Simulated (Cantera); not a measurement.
A perfectly stirred reactor is fed with 4.33 % C2H6, 15.9 % O2, 79.7 % N2, equivalence ratio 0.95, at 3750 Torr; it is adiabatic with a 798 K inlet, and is followed from long to short residence time, starting on the burning branch (τ in s: 0.23, 0.064, 0.018, 0.005, 0.0014, 0.00039, 0.00011, 3e-05, 8.5e-06).

Cantera simulation using GRI-Mech 3.0 (53 species, 325 reactions); the numbers are that mechanism's predictions, not measurements.

One state of this run: T (K) = 2306; x C2H6 = 2.70e-7; x O2 = 0.00991; x H2 = 0.00162; x NO = 0.00123; x CO2 = 0.0785. x: mole fraction; the columns are a selection and need not sum to one.

Q: Which value of τ (s) does it belong to?
A. 0.018
B. 8.5e-6
C. 3.0e-5
D. 0.0050

A: A, 0.018
